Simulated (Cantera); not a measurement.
An adiabatic, constant-volume homogeneous reactor starts with C₂H₄ : O₂ : N₂ = 1 : 3.45 : 30.3 (molar parts), at 1175 K and 1.00 atm.

Computed with Cantera and GRI-Mech 3.0 (53 species, 325 reactions). GRI-Mech 3.0 was tuned for natural gas; its chemistry of ethylene as a main component is partial and can be far from experiment.

One state of this run: T (K) = 2384; P (bar) = 2.07; x C₂H₄ = <1e-12; x O₂ = 0.0146; x CH₃ = <1e-12; x H = 0.000334; x CH₄ = <1e-12; x NO = 0.00125; x CO₂ = 0.0515. x: mole fraction; the columns are a selection and need not sum to one.

### Question
Which value of t (s) does it belong to?
A. 0.000215
B. 3.59e-5
C. 0.00774
D. 1.00e-6

### Answer
C, 0.00774
